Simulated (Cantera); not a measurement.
**Silicon oxide and oxynitride deposition: HMDSO + NO + N2**

A closed system holds: 1 mol HMDSO, a varied amount of NO, 10 mol N2, equilibrated at 10.0 mbar.

Cantera equilibrium calculation (NASA polynomials, part measured and part estimated; ideal gas, pure solids and liquids). Candidate condensed phases: C, C6H6, C7H8, C8H18, H2O, Si, SiC, SiO2, Si2N2O, Si3N4; 151 gas species. The feed counts by its element totals alone. Mutual solubility and eutectic melting of coexisting phases are not modelled. The tables hold silica as quartz up to 1696 K and as liquid above; real silica turns to tridymite and cristobalite and melts near 1996 K. Rates play no part.

Problem. Map the stable condensed phases over T = 775, 825, 875, 925, 975, 1025, 1075, 1125, 1175, 1225, 1275, 1325, 1375, 1425 K and n(NO) in mol = 1.9, 2.2, 2.6, 3.1, 3.7, 4.4, 5.2, 6.1, 7.2, 8.5, 10.

Solution. 
```
T in K \ n(NO) in mol
         1.9 2.2 2.6 3.1 3.7 4.4 5.2 6.1 7.2 8.5  10
   1425    A   A   A   A   A   A   A   B   B   B   C
   1375    A   A   A   A   A   A   A   B   B   B   C
   1325    A   A   A   A   A   A   A   B   B   B   C
   1275    A   A   A   A   A   A   A   B   B   B   C
   1225    A   A   A   A   A   A   A   B   B   B   C
   1175    A   A   A   A   D   D   D   D   E   E   C
   1125    D   D   D   D   D   D   E   E   E   E   C
   1075    D   D   D   D   E   E   E   E   E   E   C
   1025    D   D   D   D   E   E   E   E   E   E   C
    975    D   D   D   E   E   E   E   E   E   E   C
    925    D   D   D   E   E   E   E   E   E   E   C
    875    D   D   D   E   E   E   E   E   E   E   C
    825    D   D   D   E   E   E   E   E   E   E   C
    775    D   D   D   E   E   E   E   E   E   E   E
```
A: C + Si2N2O; B: SiO2 + Si2N2O; C: SiO2; D: C + SiO2 + Si2N2O; E: C + SiO2.
